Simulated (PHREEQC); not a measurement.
Part of a PHREEQC output (ion-association model, wateq4f.dat) (species under 1e-09 mol/kgw left out):

```
Initial solution 1.

-----------------------------Solution composition------------------------------

	Elements           Molality       Moles

	C(4)              1.042e-01   1.042e-01  Equilibrium with CO2(g)
	Cl                1.020e-04   1.020e-04
	Fe(2)             5.100e-05   5.100e-05
	N(-3)             1.600e-01   1.600e-01
	Na                3.300e-02   3.300e-02
	S(-2)             1.600e-01   1.600e-01

----------------------------Description of solution----------------------------

                                       pH  =   6.797      Charge balance
                                       pe  =   4.000
                        Activity of water  =   0.992
                 Ionic strength (mol/kgw)  =   1.901e-01
                       Mass of water (kg)  =   1.000e+00
                 Total alkalinity (eq/kg)  =   1.930e-01
                       Total CO2 (mol/kg)  =   1.042e-01
                       Temperature (°C)  =  50.00
                  Electrical balance (eq)  =  -1.461e-10
 Percent error, 100*(Cat-|An|)/(Cat+|An|)  =  -0.00
                               Iterations  =   8
                                  Total H  = 1.119505e+02
                                  Total O  = 5.580007e+01

----------------------------Distribution of species----------------------------

                                               Log       Log       Log    mole V
   Species          Molality    Activity  Molality  Activity     Gamma  cm³/mol

   OH-             4.707e-07   3.297e-07    -6.327    -6.482    -0.155     (0)
   H+              2.016e-07   1.597e-07    -6.696    -6.797    -0.101      0.00
   H2O             5.551e+01   9.922e-01     1.744    -0.003     0.000     18.23
C(4)          1.042e-01
   HCO3-           8.460e-02   6.261e-02    -1.073    -1.203    -0.131     (0)
   CO2             1.863e-02   1.946e-02    -1.730    -1.711     0.019     (0)
   NaHCO3          7.972e-04   8.329e-04    -3.098    -3.079     0.019     (0)
   CO3-2           8.744e-05   2.623e-05    -4.058    -4.581    -0.523     (0)
   NaCO3-          4.998e-05   3.699e-05    -4.301    -4.432    -0.131     (0)
Cl            1.020e-04
   Cl-             1.020e-04   7.192e-05    -3.991    -4.143    -0.152     (0)
Fe(2)         5.100e-05
   Fe(HS)3-        4.687e-05   3.460e-05    -4.329    -4.461    -0.132     (0)
   Fe(HS)2         4.132e-06   4.317e-06    -5.384    -5.365     0.019     (0)
N(-3)         1.600e-01
   NH4+            1.579e-01   1.166e-01    -0.802    -0.933    -0.132     (0)
   NH3             2.109e-03   2.109e-03    -2.676    -2.676     0.000     (0)
Na            3.300e-02
   Na+             3.215e-02   2.366e-02    -1.493    -1.626    -0.133     (0)
   NaHCO3          7.972e-04   8.329e-04    -3.098    -3.079     0.019     (0)
   NaCO3-          4.998e-05   3.699e-05    -4.301    -4.432    -0.131     (0)
S(-2)         1.600e-01
   HS-             1.051e-01   7.360e-02    -0.979    -1.133    -0.155     (0)
   H2S             5.478e-02   5.723e-02    -1.261    -1.242     0.019     (0)
   Fe(HS)3-        4.687e-05   3.460e-05    -4.329    -4.461    -0.132     (0)
   Fe(HS)2         4.132e-06   4.317e-06    -5.384    -5.365     0.019     (0)
   S-2             9.377e-07   2.702e-07    -6.028    -6.568    -0.540     (0)

------------------------------Saturation indices-------------------------------

  Phase               SI** log IAP   log K(323 K,   1 atm)

  CO2(g)            0.00     -1.71   -1.71  CO2
  FeS(ppt)         -2.47     -6.39   -3.92  FeS
  H2(g)           -21.59    -24.84   -3.25  H2
  H2O(g)           -0.92     -0.00    0.91  H2O
  H2S(g)            0.01     -1.24   -1.26  H2S
  Halite           -7.40     -5.77    1.63  NaCl
  Mackinawite      -1.74     -6.39   -4.65  FeS
  Nahcolite        -2.49     -2.83   -0.34  NaHCO3
  Natron           -7.45     -7.87   -0.42  Na2CO3:10H2O
  NH3(g)           -3.98     -2.68    1.31  NH3
  O2(g)           -32.23    -35.26   -3.03  O2
  Pyrite           25.12      7.28  -17.84  FeS2
  Siderite         -5.60    -16.63  -11.03  FeCO3
  Siderite(d)(3)   -6.18    -16.63  -10.45  FeCO3
  Sulfur           16.01      1.43  -14.58  S
  Thermonatrite    -7.80     -7.84   -0.03  Na2CO3:H2O
  Trona            -8.85    -10.67   -1.82  NaHCO3:Na2CO3:2H2O

**For a gas, SI = log10(fugacity). Fugacity = pressure * phi / 1 atm.
  For ideal gases, phi = 1.
```

Question: What share of the C does its main species hold, and what mean charge does dissolved C carry?

Answer: HCO3- holds 81 % of the C; over all its species the charge per C is -0.81.

Precipitation was switched off in this run. Species that the database lacks are ignored. Carbamate, which ammonia and carbonate form, is missing from the database. Away from 25 °C the constants follow the database's enthalpies or fits; those with neither stay at their 25 °C values. The polysulfide entries of wateq4f.dat were taken out for this run. Rows of some solids may be left out of the saturation table. The pe isn't typed and stays at its default of 4, so the indices of metals, sulfur and redox gases mean little. Solids whose constants lack an enthalpy keep their 25 °C log K in the table.
